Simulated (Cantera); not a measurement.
A perfectly stirred reactor is fed with 3.53 % C2H6, 20.3 % O2, 76.2 % N2, at 0.830 bar; it is adiabatic with a 650 K inlet, and is followed from long to short residence time, starting on the burning branch (τ in s: 0.23, 0.077, 0.026, 0.009, 0.0031, 0.0011, 0.00036, 0.00012, 4.2e-05).

Model: GRI-Mech 3.0 (53 species, 325 reactions), integrated in Cantera.

x: mole fraction; the columns are a selection and need not sum to one.

```json
[
 {"τ (s)": "0.23", "T (K)": "1979", "x C2H6": "2.85e-7", "x O2": "0.0772", "x H2O2": "?", "x CH2O": "2.14e-7", "x N2O": "2.96e-7", "x NO": "0.000284"},
 {"τ (s)": "0.077", "T (K)": "1972", "x C2H6": "7.07e-7", "x O2": "0.0773", "x H2O2": "?", "x CH2O": "4.71e-7", "x N2O": "3.79e-7", "x NO": "0.000160"},
 {"τ (s)": "0.026", "T (K)": "1958", "x C2H6": "1.62e-6", "x O2": "0.0774", "x H2O2": "?", "x CH2O": "1.01e-6", "x N2O": "4.46e-7", "x NO": "9.74e-5"},
 {"τ (s)": "0.0090", "T (K)": "1935", "x C2H6": "3.53e-6", "x O2": "0.0777", "x H2O2": "?", "x CH2O": "2.24e-6", "x N2O": "4.41e-7", "x NO": "5.80e-5"},
 {"τ (s)": "0.0031", "T (K)": "1899", "x C2H6": "7.77e-6", "x O2": "0.0784", "x H2O2": "?", "x CH2O": "5.28e-6", "x N2O": "3.85e-7", "x NO": "3.34e-5"},
 {"τ (s)": "0.0011", "T (K)": "1848", "x C2H6": "1.75e-5", "x O2": "0.0797", "x H2O2": "?", "x CH2O": "1.26e-5", "x N2O": "3.21e-7", "x NO": "2.01e-5"},
 {"τ (s)": "0.00036", "T (K)": "1773", "x C2H6": "4.79e-5", "x O2": "0.0828", "x H2O2": "?", "x CH2O": "3.47e-5", "x N2O": "2.56e-7", "x NO": "1.13e-5"},
 {"τ (s)": "0.00012", "T (K)": "1661", "x C2H6": "0.000200", "x O2": "0.0918", "x H2O2": "?", "x CH2O": "0.000129", "x N2O": "1.72e-7", "x NO": "4.03e-6"},
 {"τ (s)": "4.2e-5", "T (K)": "650", "x C2H6": "0.0353", "x O2": "0.203", "x H2O2": "<1e-12", "x CH2O": "<1e-12", "x N2O": "<1e-12", "x NO": "<1e-12"}
]
```

Question: Fill in the missing entries.

Answer: 
- 0.23, x H2O2: 5.21e-8
- 0.077, x H2O2: 6.33e-8
- 0.026, x H2O2: 8.57e-8
- 0.0090, x H2O2: 1.22e-7
- 0.0031, x H2O2: 1.76e-7
- 0.0011, x H2O2: 2.54e-7
- 0.00036, x H2O2: 3.87e-7
- 0.00012, x H2O2: 6.29e-7
